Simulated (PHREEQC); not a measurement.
A solution holds 25 mmol/kgw NaH2PO4, 170 mmol/kgw NaF and 0.44 mmol/kgw NaCl, at 25 °C. It is in equilibrium with CO2 at log p = -3.4 (atm). Otherwise closed; pH follows from the charge balance.

The numbers come from PHREEQC with the ion-association model, phreeqc.dat.

The ionic strength comes out as 0.188 mol/kgw. What activity coefficients do HPO4-2, H2PO4-, H+, Na+, NaHPO4- get?

HPO4-2 0.30, H2PO4- 0.75, H+ 0.80, Na+ 0.75, NaHPO4- 0.75.

Precipitation was switched off in this run. Complexes and solids missing from the database can't appear.
